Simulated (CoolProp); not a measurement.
A simple Rankine cycle with 1-butene: condensing at 298.15 K, boiler at 1.29 MPa, turbine inlet 396.8 K, turbine efficiency 0.8, pump efficiency 0.8, no recuperator. Each further row changes one setting.

The numbers come from the reference Helmholtz-energy equation of state, Lemmon 2005 in CoolProp. It is a short technical equation, of lower accuracy than the large ones.

| case | thermal efficiency (%) | net work (kJ/kg) | heat in (kJ/kg) | turbine exit temperature (K) | volume ratio over the turbine |
|---|---|---|---|---|---|
| as stated | 11.0 | 56.3 | 511 | 353.0 | (withheld) |
| turbine inlet 416.8 K | 10.9 | (withheld) | 554 | 374.0 | 4.28 |
| condensing temperature 290.15 K | 12.4 | 65.8 | 529 | (withheld) | 5.51 |
| boiler pressure 0.903 MPa | (withheld) | 45.0 | 522 | 365.1 | 2.98 |
| turbine efficiency 0.7 | (withheld) | (withheld) | 511 | 357.1 | 4.39 |

Q: Fill in the missing entries.

A: 
- as stated, volume ratio over the turbine: 4.33
- turbine inlet 416.8 K, net work (kJ/kg): 60.7
- condensing temperature 290.15 K, turbine exit temperature (K): 346.5
- boiler pressure 0.903 MPa, thermal efficiency (%): 8.6
- turbine efficiency 0.7, thermal efficiency (%): 9.6
- turbine efficiency 0.7, net work (kJ/kg): 49.0
